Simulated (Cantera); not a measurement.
Input (Python, Cantera) and output of one run.

```python
import numpy as np
import cantera as ct

gas_names = """
    C CH CH2 CH3 CH2OH CH3O CH4 CH3OH CN CO CO2 COOH C2 C2H CHCO,ketyl C2H2,acetylene C2H2,vinylidene
    CH2CO,ketene C2H3,vinyl CH3CN CH3CO,acetyl C2H4 C2H4O,ethylen CH3CHO,ethanal CH3COOH (HCOOH)2 C2H5
    C2H6 CH3OCH3 C2H5OH CCN CNC C2N2 C2O C3 C3H3,propargyl C3H4,allene C3H4,propyne C3H4,cyclo-
    C3H5,allyl C3H6,propylene C3H6,cyclo- C3H6O C3H7,n-propyl C3H7,i-propyl C3H8 C3H8O,1propanol
    C3H8O,2propanol C3O2 C4 C4H2 C4H4,1,3-cyclo- C4H6,butadiene C4H6,2-butyne C4H6,cyclo- C4H8,1-butene
    C4H8,cis2-buten C4H8,tr2-butene C4H8,isobutene C4H8,cyclo- (CH3COOH)2 C4H9,n-butyl C4H9,i-butyl
    C4H9,s-butyl C4H9,t-butyl C4H10,isobutane C4H10,n-butane C4N2 C5 C5H6,1,3cyclo- C5H8,cyclo-
    C5H10,1-pentene C5H10,cyclo- C5H11,pentyl C5H11,t-pentyl C5H12,n-pentane C5H12,i-pentane
    CH3C(CH3)2CH3 C6H2 C6H5,phenyl C6H5O,phenoxy C6H6 C6H5OH,phenol C6H10,cyclo- C6H12,1-hexene
    C6H12,cyclo- C6H13,n-hexyl C7H7,benzyl C7H8 C7H8O,cresol C7H14,1-heptene C7H15,n-heptyl
    C7H16,n-heptane C8H8,styrene C8H10,ethylbenz C8H16,1-octene C8H17,n-octyl C8H18,isooctane
    C8H18,n-octane C9H19,n-nonyl C10H8,naphthale C10H21,n-decyl C12H9,o-bipheny C12H10,bipheny H HCN HCO
    HCCN HNC HNCO HNO HNO2 HNO3 HO2 H2 HCHO,formaldehy HCOOH H2O H2O2 N NCO NH NH2 NH3 NH2OH NO NO2 NO3
    N2 N2H2 N2H4 N2O O OH O2 O3 Si SiC SiC2 SiC4H12 SiH SiH2 SiH3 SiH4 SiN SiO SiO2 Si2 Si2C Si2N Si3
""".split()
cond_names = """
    C(gr) C6H6(L) C7H8(L) C8H18(L),n-octa H2O(s) H2O(L) Si(cr) Si(L) SiC(b) SiO2(Lqz) SiO2(hqz) SiO2(L)
    Si2N2O(s) Si3N4(a)
""".split()


def load(file, names, dense=False):
    # The tables refer to 1 bar. Condensed volumes are neglected.
    table = {s.name: s for s in ct.Species.list_from_file(file)}
    out = []
    for n in names:
        d = dict(table[n].input_data)
        d["thermo"] = dict(d["thermo"], **{"reference-pressure": 1e5})
        if dense:
            d["equation-of-state"] = {"model": "constant-volume", "density": "1e6 g/cm^3"}
        out.append(ct.Species.from_dict(d))
    return out


gas = ct.Solution(thermo="ideal-gas", species=load("nasa_gas.yaml", gas_names))
cond = {s.name: ct.Solution(thermo="fixed-stoichiometry", species=[s], name=s.name)
        for s in load("nasa_condensed.yaml", cond_names, dense=True)}
atoms = {
    'Si': {'Si': 1},
    'NH3': {'N': 1, 'H': 3},
    'H2': {'H': 2},
    'CO': {'C': 1, 'O': 1},
}
top_T = {'C(gr)': 4500, 'SiC(b)': 3050, 'Si2N2O(s)': 2100, 'Si3N4(a)': 2400}  # K; cautious upper limits of use, not melting points


def equilibrate(T, P, feed):
    n = {}
    for name, mol in feed.items():
        for a, k in atoms[name].items():
            n[a] = n.get(a, 0.0) + k * mol
    gas.TPX = T, P, n
    mass = sum(n.values()) * gas.mean_molecular_weight
    gas.equilibrate("TP")
    valid = [c for c in cond.values() if c.min_temp <= T <= top_T.get(c.name, c.max_temp)]
    mix = ct.Mixture([(gas, mass / gas.mean_molecular_weight)] + [(c, 0.0) for c in valid])
    mix.T, mix.P = T, P
    mix.equilibrate("TP", solver="vcs", rtol=1e-11, max_steps=5000)
    return mix


results = []
T = 975  # K
P = 19000  # Pa
for m in [2.5, 2.9, 3.4, 4, 4.8, 5.6, 6.6, 7.8, 9.2, 11, 13, 15, 18]:
    feed = {'Si': 1, 'NH3': 0.46, 'H2': 1.9, 'CO': m}  # mol
    mix = equilibrate(T, P, feed)
    results.append((T, P, feed, dict(zip(mix.species_names, mix.species_moles))))
    x = sorted(zip(gas.X, gas.species_names), reverse=True)
    print(f"T = {T:g} K  P = {P:g} Pa  n(CO) = {m:g} mol  gas = {mix.phase_moles(0):.4g} mol")
    print("   x: " + "  ".join(f"{s} {v:.3e}" for v, s in x if v > 0.001))
    print("   condensed (mol): " + ("  ".join(f"{mix.phase(i).name} {mix.phase_moles(i):.4g}"
          for i in range(1, mix.n_phases) if mix.phase_moles(i) > 1e-12) or "none"))
```

Output:

```
T = 975 K  P = 19000 Pa  n(CO) = 2.5 mol  gas = 3.226 mol
   x: H2 7.632e-01  CO 1.363e-01  N2 7.129e-02  CH4 1.390e-02  H2O 1.188e-02  CO2 3.392e-03
   condensed (mol): C(gr) 2.004  SiO2(hqz) 1
T = 975 K  P = 19000 Pa  n(CO) = 2.9 mol  gas = 3.589 mol
   x: H2 6.826e-01  CO 2.168e-01  N2 6.408e-02  H2O 1.689e-02  CH4 1.112e-02  CO2 8.574e-03
   condensed (mol): C(gr) 2.051  SiO2(hqz) 1
T = 975 K  P = 19000 Pa  n(CO) = 3.4 mol  gas = 4.039 mol
   x: H2 6.036e-01  CO 2.946e-01  N2 5.694e-02  H2O 2.030e-02  CO2 1.584e-02  CH4 8.696e-03
   condensed (mol): C(gr) 2.111  SiO2(hqz) 1
T = 975 K  P = 19000 Pa  n(CO) = 4 mol  gas = 4.576 mol
   x: H2 5.304e-01  CO 3.660e-01  N2 5.026e-02  CO2 2.445e-02  H2O 2.216e-02  CH4 6.716e-03
   condensed (mol): C(gr) 2.183  SiO2(hqz) 1
T = 975 K  P = 19000 Pa  n(CO) = 4.8 mol  gas = 5.289 mol
   x: H2 4.569e-01  CO 4.369e-01  N2 4.348e-02  CO2 3.484e-02  H2O 2.280e-02  CH4 4.984e-03
   condensed (mol): C(gr) 2.278  SiO2(hqz) 1
T = 975 K  P = 19000 Pa  n(CO) = 5.6 mol  gas = 5.999 mol
   x: CO 4.900e-01  H2 4.015e-01  CO2 4.381e-02  N2 3.833e-02  H2O 2.246e-02  CH4 3.849e-03
   condensed (mol): C(gr) 2.375  SiO2(hqz) 1
T = 975 K  P = 19000 Pa  n(CO) = 6.6 mol  gas = 6.885 mol
   x: CO 5.401e-01  H2 3.488e-01  CO2 5.324e-02  N2 3.340e-02  H2O 2.151e-02  CH4 2.905e-03
   condensed (mol): C(gr) 2.495  SiO2(hqz) 1
T = 975 K  P = 19000 Pa  n(CO) = 7.8 mol  gas = 7.947 mol
   x: CO 5.849e-01  H2 3.014e-01  CO2 6.243e-02  N2 2.894e-02  H2O 2.013e-02  CH4 2.169e-03
   condensed (mol): C(gr) 2.639  SiO2(hqz) 1
T = 975 K  P = 19000 Pa  n(CO) = 9.2 mol  gas = 9.183 mol
   x: CO 6.236e-01  H2 2.603e-01  CO2 7.096e-02  N2 2.504e-02  H2O 1.853e-02  CH4 1.617e-03
   condensed (mol): C(gr) 2.807  SiO2(hqz) 1
T = 975 K  P = 19000 Pa  n(CO) = 11 mol  gas = 10.77 mol
   x: CO 6.599e-01  H2 2.214e-01  CO2 7.947e-02  N2 2.135e-02  H2O 1.668e-02  CH4 1.170e-03
   condensed (mol): C(gr) 3.023  SiO2(hqz) 1
T = 975 K  P = 19000 Pa  n(CO) = 13 mol  gas = 12.54 mol
   x: CO 6.892e-01  H2 1.899e-01  CO2 8.669e-02  N2 1.835e-02  H2O 1.495e-02
   condensed (mol): C(gr) 3.263  SiO2(hqz) 1
T = 975 K  P = 19000 Pa  n(CO) = 15 mol  gas = 14.3 mol
   x: CO 7.111e-01  H2 1.663e-01  CO2 9.229e-02  N2 1.609e-02  H2O 1.350e-02
   condensed (mol): C(gr) 3.503  SiO2(hqz) 1
T = 975 K  P = 19000 Pa  n(CO) = 18 mol  gas = 16.94 mol
   x: CO 7.353e-01  H2 1.402e-01  CO2 9.868e-02  N2 1.358e-02  H2O 1.177e-02
   condensed (mol): C(gr) 3.863  SiO2(hqz) 1
```

Equilibrium computed with Cantera from the NASA thermochemical tables; the gas is ideal and each condensed phase is pure.
